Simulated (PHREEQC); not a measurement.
Predominance of Fe at 25 °C: total Fe 0.004 mol/kgw, S(6) 0.05, in an inert sodium salt; pH is set by adding NaOH or an inert acid, and the ionic strength runs from 0.26 to 0.44 mol/kgw over the map. No CO2 enters from the air. The second axis is pe, inside the stability field of water, with full redox equilibrium. Only these solids could form: Hematite, Jarosite-Na, Mackinawite, Melanterite, Magnetite, Pyrite.  Each point names the form that holds most of the Fe.

Computed with PHREEQC (ion-association model, wateq4f.dat).

Problem. Which form predominates at each of these points? (1) pH 3, pe 0.5 (Eh 0.03 V); (2) pH 11, pe 5 (Eh 0.30 V); (3) pH 9, pe 2 (Eh 0.12 V); (4) pH 1, pe 8 (Eh 0.47 V); (5) pH 2, pe 5 (Eh 0.30 V); (6) pH 9, pe -7 (Eh -0.41 V).

Solution. (1) Pyrite (solid); (2) Hematite (solid); (3) Hematite (solid); (4) Fe+2; (5) Fe+2; (6) Pyrite (solid).

Phases and species missing from the database can't appear, and slow reactions may keep a real system off this map.  Solid Fe(OH)2 and iron metal are not in the database.
